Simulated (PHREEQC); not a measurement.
NaOH is added in steps, without added water, to 1 kg of water holding 0.0011 mol/kgw NH4HF2, 0.0014 mol/kgw H2SiF6 and 4.1e-05 mol/kgw HCl, at 25 °C. O2 is buffered at 0.21 atm. No CO2 enters from the air. The run lets SiO2(a), Halite precipitate or redissolve, and no other solid.

Base run: PHREEQC, ion-association model, wateq4f.dat. Each further column changes one thing. The table gives pH.

```json
[
 {"NaOH added (mol)": "0", "base": "2.68", "H2SiF6 left out": "3.44", "NH4HF2 from 0.0011 to 0.0022 mol/kgw": "2.75", "NH4HF2 replaced by NaBF4 at the same molality": "2.60", "no solid may form": "2.68"},
 {"NaOH added (mol)": "0.00175", "base": "3.02", "H2SiF6 left out": "9.33", "NH4HF2 from 0.0011 to 0.0022 mol/kgw": "3.07", "NH4HF2 replaced by NaBF4 at the same molality": "…", "no solid may form": "3.02"},
 {"NaOH added (mol)": "0.004083", "base": "3.67", "H2SiF6 left out": "11.24", "NH4HF2 from 0.0011 to 0.0022 mol/kgw": "3.65", "NH4HF2 replaced by NaBF4 at the same molality": "3.44", "no solid may form": "3.67"},
 {"NaOH added (mol)": "0.005833", "base": "4.11", "H2SiF6 left out": "…", "NH4HF2 from 0.0011 to 0.0022 mol/kgw": "4.09", "NH4HF2 replaced by NaBF4 at the same molality": "3.88", "no solid may form": "4.11"},
 {"NaOH added (mol)": "0.008167", "base": "4.59", "H2SiF6 left out": "11.73", "NH4HF2 from 0.0011 to 0.0022 mol/kgw": "…", "NH4HF2 replaced by NaBF4 at the same molality": "4.35", "no solid may form": "4.59"},
 {"NaOH added (mol)": "0.009917", "base": "8.76", "H2SiF6 left out": "11.84", "NH4HF2 from 0.0011 to 0.0022 mol/kgw": "4.88", "NH4HF2 replaced by NaBF4 at the same molality": "4.66", "no solid may form": "8.76"},
 {"NaOH added (mol)": "0.01225", "base": "10.60", "H2SiF6 left out": "11.95", "NH4HF2 from 0.0011 to 0.0022 mol/kgw": "9.37", "NH4HF2 replaced by NaBF4 at the same molality": "…", "no solid may form": "10.60"},
 {"NaOH added (mol)": "0.014", "base": "11.25", "H2SiF6 left out": "…", "NH4HF2 from 0.0011 to 0.0022 mol/kgw": "…", "NH4HF2 replaced by NaBF4 at the same molality": "10.25", "no solid may form": "11.25"}
]
```

Question: Complete the blanks.

Answer: 
- 0.00175, NH4HF2 replaced by NaBF4 at the same molality: 2.88
- 0.005833, H2SiF6 left out: 11.52
- 0.008167, NH4HF2 from 0.0011 to 0.0022 mol/kgw: 4.53
- 0.01225, NH4HF2 replaced by NaBF4 at the same molality: 8.86
- 0.014, H2SiF6 left out: 12.02
- 0.014, NH4HF2 from 0.0011 to 0.0022 mol/kgw: 10.33

SiF6-2 is the database's only silicon fluoride.  Real BF4- forms and hydrolyses slowly; the run takes it at equilibrium. Solids allowed in the column 'H2SiF6 left out': Halite.
